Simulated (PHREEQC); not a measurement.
Make-up at 20 °C: 0.0017 mol/kgw K2SiO3, 0.085 mol/kgw CuCl2 and 0.00022 mol/kgw CaBr2. It is in equilibrium with CO2 at log p = -1 (atm). Otherwise closed; pH follows from the charge balance.

The numbers come from PHREEQC with the ion-association model, wateq4f.dat.

Problem. Give the saturation index SI = log(IAP/K) of Cu(OH)2 (Cu(OH)2), Chalcedony (SiO2), Tenorite (CuO), before anything precipitates. Which could form?

Solution. Cu(OH)2 -0.56; Chalcedony +0.87; Tenorite +0.46. Supersaturated: Chalcedony, Tenorite. (pH 4.96.)
